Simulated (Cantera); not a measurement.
Cantera run, input and output.

```python
import numpy as np
import cantera as ct

gas = ct.Solution("gri30.yaml")


def delay(T, t_max=10):
    gas.TPX = T, 100000, {'C2H4': 1, 'O2': 2.14, 'N2': 8.06}
    reactor = ct.IdealGasConstPressureReactor(gas, clone=False)
    net = ct.ReactorNet([reactor])
    net.rtol, net.atol = 1e-8, 1e-16
    while net.time < t_max:
        t_old, T_old = net.time, reactor.T
        net.step()
        if reactor.T > T + 400:  # ignition: a rise of 400 K
            return t_old + (T + 400 - T_old) / (reactor.T - T_old) * (net.time - t_old)
    return np.nan


taus = []
for T in [1000, 1050, 1100, 1150, 1200, 1250, 1300, 1350, 1400]:
    taus.append(delay(T))
    print(f"T0 = {T:6g} K   tau = {taus[-1]:.4e} s")
```

Result:

```
T0 =   1000 K   tau = 2.7004e-01 s
T0 =   1050 K   tau = 5.2109e-02 s
T0 =   1100 K   tau = 8.5584e-03 s
T0 =   1150 K   tau = 1.8587e-03 s
T0 =   1200 K   tau = 4.9944e-04 s
T0 =   1250 K   tau = 1.8942e-04 s
T0 =   1300 K   tau = 1.0302e-04 s
T0 =   1350 K   tau = 6.7392e-05 s
T0 =   1400 K   tau = 4.8530e-05 s
```

Detailed kinetics in Cantera: GRI-Mech 3.0 (53 species, 325 reactions). GRI-Mech 3.0 was tuned for natural gas; its chemistry of ethylene as a main component is partial and can be far from experiment.
